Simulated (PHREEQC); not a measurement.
Part of a PHREEQC output (ion-association model, wateq4f.dat) (species under 1e-09 mol/kgw left out):

```
Initial solution 1.

-----------------------------Solution composition------------------------------

	Elements           Molality       Moles

	Cl                1.300e-01   1.300e-01
	F                 6.304e-01   6.304e-01
	Na                3.500e-04   3.500e-04

----------------------------Description of solution----------------------------

                                       pH  =   0.964      Charge balance
                                       pe  =   4.000
                        Activity of water  =   0.987
                 Ionic strength (mol/kgw)  =   1.350e-01
                       Mass of water (kg)  =   1.000e+00
                 Total alkalinity (eq/kg)  =  -7.600e-01
                       Temperature (°C)  =  45.00
                  Electrical balance (eq)  =  -5.010e-11
 Percent error, 100*(Cat-|An|)/(Cat+|An|)  =  -0.00
                               Iterations  =  10
                                  Total H  = 1.117724e+02
                                  Total O  = 5.550622e+01

----------------------------Distribution of species----------------------------

                                               Log       Log       Log    mole V
   Species          Molality    Activity  Molality  Activity     Gamma  cm³/mol

   H+              1.346e-01   1.087e-01    -0.871    -0.964    -0.093      0.00
   H2O             5.551e+01   9.873e-01     1.744    -0.006     0.000     18.19
Cl            1.300e-01
   Cl-             1.300e-01   9.543e-02    -0.886    -1.020    -0.134     (0)
F             6.304e-01
   HF              3.357e-01   3.463e-01    -0.474    -0.461     0.013     (0)
   H2F2            1.434e-01   1.479e-01    -0.844    -0.830     0.013     (0)
   HF2-            2.962e-03   2.164e-03    -2.528    -2.665    -0.136     (0)
   F-              1.999e-03   1.461e-03    -2.699    -2.835    -0.136     (0)
   NaF             2.159e-07   2.228e-07    -6.666    -6.652     0.013     (0)
Na            3.500e-04
   Na+             3.498e-04   2.650e-04    -3.456    -3.577    -0.121     (0)
   NaF             2.159e-07   2.228e-07    -6.666    -6.652     0.013     (0)

------------------------------Saturation indices-------------------------------

  Phase               SI** log IAP   log K(318 K,   1 atm)

  H2(g)            -9.93    -13.16   -3.23  H2
  H2O(g)           -1.03     -0.01    1.03  H2O
  Halite           -6.22     -4.60    1.62  NaCl
  O2(g)           -57.02    -60.03   -3.01  O2

**For a gas, SI = log10(fugacity). Fugacity = pressure * phi / 1 atm.
  For ideal gases, phi = 1.
```

### Question
What share of the F does its main species hold, and what mean charge does dissolved F carry?

### Answer
HF holds 53 % of the F; over all its species the charge per F is -0.01.

This is a speciation only: nothing precipitates in the calculation. Complexes and solids missing from the database can't appear. wateq4f.dat counts part of the HF as a dimer, H2F2, which phreeqc.dat doesn't know; its constant is uncertain. Away from 25 °C the constants follow the database's enthalpies or fits; those with neither stay at their 25 °C values. Rows of some solids may be left out of the saturation table. The pe isn't typed and stays at its default of 4, so the indices of metals, sulfur and redox gases mean little. Solids whose constants lack an enthalpy keep their 25 °C log K in the table.
